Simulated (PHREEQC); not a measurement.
Part of a PHREEQC output (ion-association model, phreeqc.dat) (species under 1e-09 mol/kgw left out):

```
Initial solution 1.

-----------------------------Solution composition------------------------------

	Elements           Molality       Moles

	B                 1.150e-04   1.150e-04
	C(4)              1.294e-05   1.294e-05  Equilibrium with CO2(g)
	Cl                1.900e-04   1.900e-04
	F                 5.405e-01   5.405e-01
	N(-3)             7.500e-02   7.500e-02
	Si                6.500e-02   6.500e-02

----------------------------Description of solution----------------------------

                                       pH  =   1.321      Charge balance
                                       pe  =   4.000
    Specific Conductance (µS/cm,  25°C)  = 21052
                        Density (g/cm³)  =   1.00458
                               Volume (L)  =   1.00904
                        Activity of water  =   0.994
                 Ionic strength (mol/kgw)  =   1.999e-01
                       Mass of water (kg)  =   1.000e+00
                 Total alkalinity (eq/kg)  =  -4.657e-01
                       Total CO2 (mol/kg)  =   1.294e-05
                       Temperature (°C)  =  25.00
                  Electrical balance (eq)  =  -5.551e-17
 Percent error, 100*(Cat-|An|)/(Cat+|An|)  =  -0.00
                               Iterations  =  34
                                  Total H  = 1.115177e+02
                                  Total O  = 5.550624e+01

----------------------------Distribution of species----------------------------

                                               Log       Log       Log    mole V
   Species          Molality    Activity  Molality  Activity     Gamma  cm³/mol

   H+              5.990e-02   4.778e-02    -1.223    -1.321    -0.098      0.00
   H2O             5.551e+01   9.941e-01     1.744    -0.003     0.000     18.07
B             1.150e-04
   BF4-            1.147e-04   8.563e-05    -3.940    -4.067    -0.127     (0)
   BF3OH-          2.789e-07   2.082e-07    -6.555    -6.682    -0.127     (0)
   BF2(OH)2-       2.518e-09   1.880e-09    -8.599    -8.726    -0.127     (0)
C(4)          1.294e-05
   CO2             1.294e-05   1.355e-05    -4.888    -4.868     0.020     34.43
Cl            1.900e-04
   Cl-             1.900e-04   1.360e-04    -3.721    -3.867    -0.145     18.46
F             5.405e-01
   HF              1.438e-01   1.505e-01    -0.842    -0.822     0.020     12.50
   SiF6-2          6.500e-02   1.936e-02    -1.187    -1.713    -0.526     44.14
   F-              2.972e-03   2.101e-03    -2.527    -2.678    -0.151     -0.92
   HF2-            1.626e-03   1.214e-03    -2.789    -2.916    -0.127     22.45
   BF4-            1.147e-04   8.563e-05    -3.940    -4.067    -0.127     (0)
   BF3OH-          2.789e-07   2.082e-07    -6.555    -6.682    -0.127     (0)
   BF2(OH)2-       2.518e-09   1.880e-09    -8.599    -8.726    -0.127     (0)
N(-3)         7.500e-02
   NH4+            7.500e-02   5.108e-02    -1.125    -1.292    -0.167     18.25
Si            6.500e-02
   SiF6-2          6.500e-02   1.936e-02    -1.187    -1.713    -0.526     44.14

------------------------------Saturation indices-------------------------------

  Phase               SI** log IAP   log K(298 K,   1 atm)

  Chalcedony       -7.00    -10.55   -3.55  SiO2
  CO2(g)           -3.40     -4.87   -1.47  CO2	 Pressure   0.0 atm, phi 1.000
  H2(g)           -10.69    -13.79   -3.10  H2
  H2O(g)           -1.51     -0.00    1.50  H2O
  NH3(g)          -11.01     -9.22    1.80  NH3
  O2(g)           -61.91    -64.80   -2.89  O2
  Quartz           -6.57    -10.55   -3.98  SiO2
  SiO2(a)          -7.84    -10.55   -2.71  SiO2

**For a gas, SI = log10(fugacity). Fugacity = pressure * phi / 1 atm.
  For ideal gases, phi = 1.
```

Task: What share of the F does its main species hold, and what mean charge does dissolved F carry?

Result: SiF6-2 holds 72 % of the F; over all its species the charge per F is -0.25.

This is a speciation only: nothing precipitates in the calculation. SiF6-2 is the database's only silicon fluoride. Real BF4- forms and hydrolyses slowly; the run takes it at equilibrium. Rows of some solids may be left out of the saturation table. The pe isn't typed and stays at its default of 4, so the indices of metals, sulfur and redox gases mean little. The printed conductance leaves out ions that have no diffusion coefficient in the database.
